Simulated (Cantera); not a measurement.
Cantera run, input and output.

```python
import numpy as np
import cantera as ct

gas = ct.Solution("gri30.yaml")
gas.TPX = 425, 500000, {'C2H4': 1, 'O2': 4.11, 'N2': 16.4}
flame = ct.FreeFlame(gas, width=0.013)
flame.set_refine_criteria(ratio=3, slope=0.08, curve=0.16)
flame.transport_model = "mixture-averaged"
flame.solve(loglevel=0, auto=True)
z, T = flame.grid, flame.T
thick = (T[-1] - T[0]) / np.gradient(T, z).max()
show = ['C2H4', 'O2', 'CH2CO', 'O', 'C2H', 'OH']
print(f"laminar burning velocity  {flame.velocity[0] * 100:.3f} cm/s")
print(f"burnt temperature         {T[-1]:.1f} K")
print(f"thermal thickness         {thick * 1e3:.4f} mm")
print(f"grid points               {len(z)}")
z0 = z[flame.heat_release_rate.argmax()]
print(f"{'z/mm':>9s}{'T/K':>9s}{'u/(m/s)':>9s}" + "".join(f"{s:>11s}" for s in show))
rows = []
for k in (-3, -2, -1.5, -1, -0.5, -0.25, 0, 0.25, 0.5, 1, 2, 4, 8):
    zz = z0 + k * thick
    rows.append([k * thick, np.interp(zz, z, T), np.interp(zz, z, flame.velocity),
                 *(np.interp(zz, z, flame.X[gas.species_index(s)]) for s in show)])
    print(f"{rows[-1][0] * 1e3:9.3f}{rows[-1][1]:9.1f}{rows[-1][2]:9.3f}" + "".join(f"{x:11.3e}" for x in rows[-1][3:]))
```

Output:

```
laminar burning velocity  52.963 cm/s
burnt temperature         2100.2 K
thermal thickness         0.0897 mm
grid points               136
     z/mm      T/K  u/(m/s)       C2H4         O2      CH2CO          O        C2H         OH
   -0.269    425.3    0.530  4.648e-02  1.910e-01  3.044e-08  5.905e-15  2.691e-27  4.606e-13
   -0.179    427.0    0.533  4.644e-02  1.908e-01  3.162e-07  1.898e-13  3.633e-25  1.460e-11
   -0.135    433.2    0.541  4.634e-02  1.903e-01  2.015e-06  3.524e-12  4.778e-23  2.552e-10
   -0.090    475.4    0.595  4.552e-02  1.871e-01  2.525e-05  2.563e-10  1.003e-19  1.381e-08
   -0.045    780.6    0.986  3.641e-02  1.627e-01  4.676e-04  5.710e-07  9.141e-13  8.915e-06
   -0.022   1152.5    1.468  2.123e-02  1.304e-01  1.507e-03  3.234e-05  2.622e-09  1.943e-04
    0.000   1526.8    1.957  5.131e-03  9.506e-02  1.791e-03  4.749e-04  1.671e-07  1.179e-03
    0.022   1721.7    2.204  3.309e-04  7.472e-02  4.523e-04  1.834e-03  1.748e-07  2.920e-03
    0.045   1810.9    2.306  9.725e-06  6.595e-02  4.699e-05  2.648e-03  1.564e-08  4.064e-03
    0.090   1913.5    2.417  1.142e-08  5.867e-02  4.208e-07  2.450e-03  4.822e-11  4.669e-03
    0.179   2007.6    2.520  1.368e-13  5.397e-02  1.286e-10  1.479e-03  1.815e-15  4.179e-03
    0.359   2065.8    2.583  1.051e-19  5.185e-02  2.917e-15  6.310e-04  2.041e-20  2.963e-03
    0.718   2091.3    2.611  2.341e-25  5.110e-02  4.042e-17  2.572e-04  1.867e-22  1.966e-03
```

Detailed kinetics in Cantera: GRI-Mech 3.0 (53 species, 325 reactions). GRI-Mech 3.0 was tuned for natural gas; its chemistry of ethylene as a main component is partial and can be far from experiment. Burning velocities carry a grid error of a few per cent, more on coarse grids.
